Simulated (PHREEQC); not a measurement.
0.33 g of hydrous ferric oxide (600 m²/g; 0.2 weak and 0.005 strong sites per Fe, Dzombak-Morel constants, diffuse double layer) in 1 kg of water with 0.005 mol/kgw of an inert sodium salt and 4.6e-05 mol/kgw CuCl2 and 1.2e-06 mol/kgw MnCl2, at 25 °C; the pH is set by adding NaOH or the inert anion's acid. No oxygen is let in. CO2 from the air is kept out. Nothing may precipitate in this run.

Equilibrium calculation in PHREEQC: ion-association model, wateq4f.dat.

Problem. Predict Mn sorbed (%), surface charge σ (C/m²), surface potential ψ (mV) at pH = 4.75, 5.88, 6.62, 7.75, 8.88.

Solution. 
| pH | Mn sorbed (%) | surface charge σ (C/m²) | surface potential ψ (mV) |
|---|---|---|---|
| 4.75 | 0.0 | 0.112 | 168 |
| 5.88 | 0.4 | 0.046 | 124 |
| 6.62 | 7.4 | 0.022 | 88 |
| 7.75 | 91.6 | 0.005 | 27 |
| 8.88 | 99.9 | -0.006 | -36 |

The database's constant for dissolved Cu(OH)2 is higher than later reviews accept.
